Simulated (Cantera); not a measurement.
## Ignition delay

Mixture: C₂H₄ : O₂ : N₂ = 1 : 2 : 7.52 (molar parts), at 12.0 bar, adiabatic and at constant pressure. Ignition delay is the time to a rise of 400 K.

Detailed kinetics in Cantera: GRI-Mech 3.0 (53 species, 325 reactions). GRI-Mech 3.0 was tuned for natural gas; its chemistry of ethylene as a main component is partial and can be far from experiment. The pressure lies above the range GRI-Mech 3.0 was tuned for (to about 10 atm).

```csv
T0 (K),delay (ms)
1448,0.00795
1523,0.00393
1598,0.00245
1673,0.00172
1748,0.00130
```

* **apparent activation energy between 1598 and 1748 K**: 99 kJ/mol
